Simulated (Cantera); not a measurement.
Input: 1 mol Si, a varied amount of CO2, 7.5 mol N2, held at 13.3 mbar.

These are equilibrium values from Cantera (NASA tables, ideal gas, pure condensed phases), not measurements of a reactor. Candidate condensed phases: C, Si, SiC, SiO2, Si2N2O, Si3N4; 34 gas species. N2 is the only nitrogen source here; it is nearly inert below about 1500 K, so the nitride shown seldom forms there in practice. Mutual solubility and eutectic melting of coexisting phases are not modelled. The tables hold silica as quartz up to 1696 K and as liquid above; real silica turns to tridymite and cristobalite and melts near 1996 K. Rates play no part.

Stable condensed phases, one row left out:

```
T in °C \ n(CO2) in mol
         0.086  0.12  0.17  0.25  0.36  0.51  0.72
   1825      A     A     A     A     A     A     B
   1725      A     A     A     A     A     B     B
   1625      A     A     A     A     A     B     B
   1525      C     D     D     E     E     E     E
   1425      D     D     D     E     E     E     F
   1225      D     D     D     E     G     H     H
   1125      D     D     D     I     G     H     H
   1025      J     J     J     J     G     H     H
    925      J     J     J     G     G     H     H
    825      J     J     J     G     G     K     K
```

A: Si + SiC; B: SiC; C: SiC + Si3N4; D: SiC + Si2N2O + Si3N4; E: SiC + Si2N2O; F: Si2N2O; G: C + Si2N2O; H: SiO2 + Si2N2O; I: C + SiC + Si2N2O; J: C + Si2N2O + Si3N4; K: C + SiO2 + Si2N2O.

Q: Give the row for 1325 °C.

A: 0.086: SiC + Si2N2O + Si3N4; 0.12: SiC + Si2N2O + Si3N4; 0.17: SiC + Si2N2O + Si3N4; 0.25: SiC + Si2N2O; 0.36: SiC + Si2N2O; 0.51: Si2N2O; 0.72: SiO2 + Si2N2O.
